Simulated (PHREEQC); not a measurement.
# Alkaline etch or developer: an equilibrium model

A solution holds 18 mmol/kgw NaOH, 6.2 mmol/kgw Na2SiO3 and 0.032 mmol/kgw (CH3)4NCl, at 25 °C. Closed to the air; pH follows from the charge balance.

Model: ion-association model, wateq4f.dat, run in PHREEQC.

**Question.** Give the saturation index SI = log(IAP/K) of SiO2(a) (SiO2), Quartz (SiO2), before anything precipitates. Which could form?

**Answer.** SiO2(a) -2.11; Quartz -0.84. All of them are undersaturated. (pH 12.29.)

(CH3)4N+ isn't in the database: it is added as a free cation with an ion size of 4 Å.

A positive SI says that a solid can form, not how fast.
